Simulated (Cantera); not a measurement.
A perfectly stirred reactor is fed with 2.65 % C2H6, 7.14 % O2, 90.2 % N2, at 7500 Torr; it is adiabatic with a 450 K inlet, and is followed from long to short residence time, starting on the burning branch (τ in s: 0.022, 0.011, 0.0058, 0.003, 0.0016, 0.00081, 0.00042, 0.00022, 0.00011, 5.8e-05).

Cantera simulation using GRI-Mech 3.0 (53 species, 325 reactions); the numbers are that mechanism's predictions, not measurements.

### Question
Predict: blow-out, bracketed by the residence times tried; x(C2H6) at τ = 22.0 ms; x(O2) at τ = 22.0 ms; x(H2O2) at τ = 22.0 ms; x(CH4) at τ = 22.0 ms; x(O) at τ = 22.0 ms; x(C2H6) at τ = 0.810 ms; x(O2) at τ = 0.810 ms.

### Answer
```json
{
 "blow_out_bracketed_by_the_residence_times_tried": "burning at 22.0 ms, out at 11.0 ms",
 "x(C2H6) at τ = 22.0 ms": "0.00107",
 "x(O2) at τ = 22.0 ms": "0.00835",
 "x(H2O2) at τ = 22.0 ms": "2.54e-5",
 "x(CH4) at τ = 22.0 ms": "0.000732",
 "x(O) at τ = 22.0 ms": "1.34e-7",
 "x(C2H6) at τ = 0.810 ms": "0.0265",
 "x(O2) at τ = 0.810 ms": "0.0714"
}
```
